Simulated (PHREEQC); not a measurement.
0.41 g of hydrous ferric oxide (600 m²/g; 0.2 weak and 0.005 strong sites per Fe, Dzombak-Morel constants, diffuse double layer) in 1 kg of water with 0.01 mol/kgw of an inert sodium salt, at 25 °C; the pH is set by adding NaOH or the inert anion's acid. Oxygen is held at 0.21 atm. No CO2 enters from the air. No solid was allowed to form.

Base run: PHREEQC, ion-association model, wateq4f.dat. Each further column changes one thing. The table gives surface charge σ (C/m²).

```json
[
 {"pH": "3", "base": "0.325", "background salt from 0.01 to 0.001 mol/kgw": "…", "oxide from 0.41 to 2 g/kgw": "0.330", "0.00016 mol/kgw NaAsO2 added": "0.282"},
 {"pH": "3.67", "base": "0.256", "background salt from 0.01 to 0.001 mol/kgw": "0.158", "oxide from 0.41 to 2 g/kgw": "0.262", "0.00016 mol/kgw NaAsO2 added": "0.229"},
 {"pH": "4.33", "base": "0.179", "background salt from 0.01 to 0.001 mol/kgw": "0.093", "oxide from 0.41 to 2 g/kgw": "0.183", "0.00016 mol/kgw NaAsO2 added": "0.164"},
 {"pH": "5.67", "base": "0.067", "background salt from 0.01 to 0.001 mol/kgw": "…", "oxide from 0.41 to 2 g/kgw": "0.067", "0.00016 mol/kgw NaAsO2 added": "0.064"},
 {"pH": "6.33", "base": "0.036", "background salt from 0.01 to 0.001 mol/kgw": "0.013", "oxide from 0.41 to 2 g/kgw": "0.036", "0.00016 mol/kgw NaAsO2 added": "0.035"},
 {"pH": "7", "base": "0.017", "background salt from 0.01 to 0.001 mol/kgw": "0.006", "oxide from 0.41 to 2 g/kgw": "0.017", "0.00016 mol/kgw NaAsO2 added": "0.017"},
 {"pH": "7.67", "base": "0.006", "background salt from 0.01 to 0.001 mol/kgw": "0.002", "oxide from 0.41 to 2 g/kgw": "0.006", "0.00016 mol/kgw NaAsO2 added": "0.006"},
 {"pH": "8.33", "base": "-0.003", "background salt from 0.01 to 0.001 mol/kgw": "…", "oxide from 0.41 to 2 g/kgw": "-0.003", "0.00016 mol/kgw NaAsO2 added": "-0.003"},
 {"pH": "9.67", "base": "-0.029", "background salt from 0.01 to 0.001 mol/kgw": "…", "oxide from 0.41 to 2 g/kgw": "-0.029", "0.00016 mol/kgw NaAsO2 added": "-0.028"},
 {"pH": "10.33", "base": "-0.055", "background salt from 0.01 to 0.001 mol/kgw": "-0.023", "oxide from 0.41 to 2 g/kgw": "-0.056", "0.00016 mol/kgw NaAsO2 added": "…"},
 {"pH": "11", "base": "-0.100", "background salt from 0.01 to 0.001 mol/kgw": "-0.055", "oxide from 0.41 to 2 g/kgw": "-0.101", "0.00016 mol/kgw NaAsO2 added": "-0.096"}
]
```

Question: Some entries are withheld; supply them.

Answer: 
- 3, background salt from 0.01 to 0.001 mol/kgw: 0.259
- 5.67, background salt from 0.01 to 0.001 mol/kgw: 0.027
- 8.33, background salt from 0.01 to 0.001 mol/kgw: -0.001
- 9.67, background salt from 0.01 to 0.001 mol/kgw: -0.011
- 10.33, 0.00016 mol/kgw NaAsO2 added: -0.053

The oxide is taken as insoluble; below pH 4 it would dissolve.
